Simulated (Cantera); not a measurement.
An isothermal, constant-pressure homogeneous reactor starts with 0.959 % C2H6, 1.17 % O2, 97.9 % N2, at 1275 K and 16.8 atm.

Computed with Cantera and GRI-Mech 3.0 (53 species, 325 reactions). The pressure lies above the range GRI-Mech 3.0 was tuned for (to about 10 atm).

One state of this run: x C2H6 = 6.89e-6; x O2 = <1e-12; x N2O = <1e-12; x O = <1e-12; x C2H = 1.54e-12. x: mole fraction; the columns are a selection and need not sum to one.

**Question.** Which value of t (s) does it belong to?
A. 0.0200
B. 5.02
C. 0.00502
D. 0.000317

**Answer.** B, 5.02
